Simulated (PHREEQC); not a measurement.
Consider water at 61 °C with 0.01 mol/kgw CaSO4, 0.008 mol/kgw Na2SO4 and 0.12 mol/kgw NaCl. Closed to the air; pH follows from the charge balance.

Computed with PHREEQC (Pitzer model, pitzer.dat).

```json
[
 {"quantity": "HSO4- (mol/kgw)", "before": "3.24e-7", "after": "7.65e-7"},
 {"quantity": "SI of Gypsum (CaSO4:2H2O)", "before": "-0.38", "after": "-0.34"},
 {"quantity": "SI of Glauberite (Na2Ca(SO4)2)", "before": "-3.68", "after": "-3.42"}
]
```

Task: What was changed between the two runs?
A) 0.06 mol/kgw KCl added
B) temperature from 61 to 55 °C
C) temperature from 61 to 80 °C
D) CaSO4 from 0.01 to 0.005 mol/kgw

Result: C, temperature from 61 to 80 °C

No solid was allowed to form. Away from 25 °C the constants follow the database's enthalpies or fits; those with neither stay at their 25 °C values.
